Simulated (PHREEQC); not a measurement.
Predominance of Fe at 25 °C: total Fe 0.0002 mol/kgw, in an inert sodium salt; pH is set by adding NaOH or an inert acid, and the ionic strength runs from 0.10 to 0.24 mol/kgw over the map. No CO2 enters from the air. The second axis is pe, inside the stability field of water, with full redox equilibrium. Solids allowed: Hematite, Magnetite. Others were left out.  Each point names the form that holds most of the Fe.

The numbers come from PHREEQC with the ion-association model, wateq4f.dat.

### Question
Which form predominates at each of these points? (1) pH 13, pe -11 (Eh -0.65 V); (2) pH 2, pe 0 (Eh 0.00 V); (3) pH 1, pe 2 (Eh 0.12 V); (4) pH 8, pe 9 (Eh 0.53 V).

### Answer
(1) Magnetite (solid); (2) Fe+2; (3) Fe+2; (4) Hematite (solid).

Phases and species missing from the database can't appear, and slow reactions may keep a real system off this map.  Solid Fe(OH)2 and iron metal are not in the database.
